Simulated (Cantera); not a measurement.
A closed system holds: 1 mol Fe₂O₃, a varied amount of H₂S, 0.077 mol O₂, at 7.20 bar.

Points: T (K) = 650, 750, 850, 950, 1050, 1150, 1250, 1350, 1450, 1550; n(H2S) (mol) = 0.54, 0.69, 0.87, 1.1, 1.4, 1.8, 2.3, 2.9, 3.7, 4.7.

Cantera's Mixture.equilibrate('TP', solver="vcs", rtol=1e-11, max_steps=5000) on the NASA tables stopped like this:

```
*******************************************************************************
CanteraError thrown by VCS_SOLVE::solve_tp_inner:
vcs_solve_TP: ERROR on step change wt[24:FeS(c)]: -1.734723475976807e-18 < 0.0
*******************************************************************************
```

Question: What got this run through?

Answer: This is not unique; one that fits is The failure is numerical, not chemical. The same input converged with solver="gibbs", rtol=1e-10, max_steps=50000, and the result passed a check of the equilibrium conditions:
```
    650       0.54  FeS2(s) + Fe2O3(s)
    650       0.69  FeS2(s) + Fe2O3(s) + Fe3O4(s)
    650       0.87  FeS2(s) + Fe2O3(s) + Fe3O4(s)
    650        1.1  FeS2(s) + Fe2O3(s) + Fe3O4(s)
    650        1.4  FeS2(s) + Fe2O3(s) + Fe3O4(s)
    650        1.8  FeS(c) + FeS2(s) + Fe3O4(s)
    650        2.3  FeS(c) + FeS2(s) + Fe3O4(s)
    650        2.9  FeS(c) + FeS2(s) + Fe3O4(s)
    650        3.7  FeS(c) + FeS2(s)
    650        4.7  FeS(c) + FeS2(s)
    750       0.54  FeS2(s) + Fe3O4(s)
    750       0.69  FeS2(s) + Fe3O4(s)
    750       0.87  FeS2(s) + Fe3O4(s)
    750        1.1  FeS2(s) + Fe3O4(s)
    750        1.4  FeS2(s) + Fe3O4(s)
    750        1.8  FeS(c) + FeS2(s) + Fe3O4(s)
    750        2.3  FeS(c) + FeS2(s) + Fe3O4(s)
    750        2.9  FeS(c) + FeS2(s) + Fe3O4(s)
    750        3.7  FeS(c) + FeS2(s)
    750        4.7  FeS(c) + FeS2(s)
    850       0.54  FeS2(s) + Fe3O4(s)
    850       0.69  FeS2(s) + Fe3O4(s)
    850       0.87  FeS2(s) + Fe3O4(s)
    850        1.1  FeS2(s) + Fe3O4(s)
    850        1.4  FeS(c) + FeS2(s) + Fe3O4(s)
    850        1.8  FeS(c) + FeS2(s) + Fe3O4(s)
    850        2.3  FeS(c) + FeS2(s) + Fe3O4(s)
    850        2.9  FeS(c) + FeS2(s) + Fe3O4(s)
    850        3.7  FeS(c) + FeS2(s)
    850        4.7  FeS(c) + FeS2(s)
    950       0.54  FeS(c) + Fe3O4(s)
    950       0.69  FeS(c) + Fe3O4(s)
    950       0.87  FeS(c) + Fe3O4(s)
    950        1.1  FeS(c) + Fe3O4(s)
    950        1.4  FeS(c) + Fe3O4(s)
    950        1.8  FeS(c) + Fe3O4(s)
    950        2.3  FeS(c) + Fe3O4(s)
    950        2.9  FeS(c) + FeS2(s)
    950        3.7  FeS(c) + FeS2(s)
    950        4.7  FeS(c) + FeS2(s)
   1050       0.54  FeS(c) + Fe3O4(s)
   1050       0.69  FeS(c) + Fe3O4(s)
   1050       0.87  FeS(c) + Fe3O4(s)
   1050        1.1  FeS(c) + Fe3O4(s)
   1050        1.4  FeS(c) + Fe3O4(s)
   1050        1.8  FeS(c) + Fe3O4(s)
   1050        2.3  FeS(c) + Fe3O4(s)
   1050        2.9  FeS(c)
   1050        3.7  FeS(c)
   1050        4.7  FeS(c)
   1150       0.54  FeS(c) + Fe3O4(s)
   1150       0.69  FeS(c) + Fe3O4(s)
   1150       0.87  FeS(c) + Fe3O4(s)
   1150        1.1  FeS(c) + Fe3O4(s)
   1150        1.4  FeS(c) + Fe3O4(s)
   1150        1.8  FeS(c) + Fe3O4(s)
   1150        2.3  FeS(c) + Fe3O4(s)
   1150        2.9  FeS(c)
   1150        3.7  FeS(c)
   1150        4.7  FeS(c)
   1250       0.54  FeS(c) + Fe3O4(s)
   1250       0.69  FeS(c) + Fe3O4(s)
   1250       0.87  FeS(c) + Fe3O4(s)
   1250        1.1  FeS(c) + Fe3O4(s)
   1250        1.4  FeS(c) + Fe3O4(s)
   1250        1.8  FeS(c) + Fe3O4(s)
   1250        2.3  FeS(c) + Fe3O4(s)
   1250        2.9  FeS(c)
   1250        3.7  FeS(c)
   1250        4.7  FeS(c)
   1350       0.54  FeS(c) + Fe3O4(s)
   1350       0.69  FeS(c) + Fe3O4(s)
   1350       0.87  FeS(c) + Fe3O4(s)
   1350        1.1  FeS(c) + Fe3O4(s)
   1350        1.4  FeS(c) + Fe3O4(s)
   1350        1.8  FeS(c) + Fe3O4(s)
   1350        2.3  FeS(c) + Fe3O4(s)
   1350        2.9  FeS(c)
   1350        3.7  FeS(c)
   1350        4.7  FeS(c)
   1450       0.54  FeS(c) + Fe3O4(s)
   1450       0.69  FeS(c) + Fe3O4(s)
   1450       0.87  FeS(c) + Fe3O4(s)
   1450        1.1  FeS(c) + Fe3O4(s)
   1450        1.4  FeS(c) + Fe3O4(s)
   1450        1.8  FeO(s) + FeS(c) + Fe3O4(s)
   1450        2.3  FeO(s) + FeS(c)
   1450        2.9  FeS(c)
   1450        3.7  FeS(c)
   1450        4.7  FeS(c)
   1550       0.54  FeO(s) + FeS(L)
   1550       0.69  FeO(s) + FeS(L)
   1550       0.87  FeO(s) + FeS(L)
   1550        1.1  FeO(s) + FeS(L)
   1550        1.4  FeO(s) + FeS(L)
   1550        1.8  FeO(s) + FeS(L)
   1550        2.3  FeO(s) + FeS(L)
   1550        2.9  FeS(L)
   1550        3.7  FeS(L)
   1550        4.7  FeS(L)
```

The gas is ideal and each condensed phase is pure. Metal and sulfide melt together well below either melting point, which pure phases cannot show. Mutual solubility and eutectic melting of coexisting phases are not modelled. The tables' stoichiometric FeO is somewhat more stable than real wüstite, so its field is too wide. FeO, FeS: taken at fixed stoichiometry.
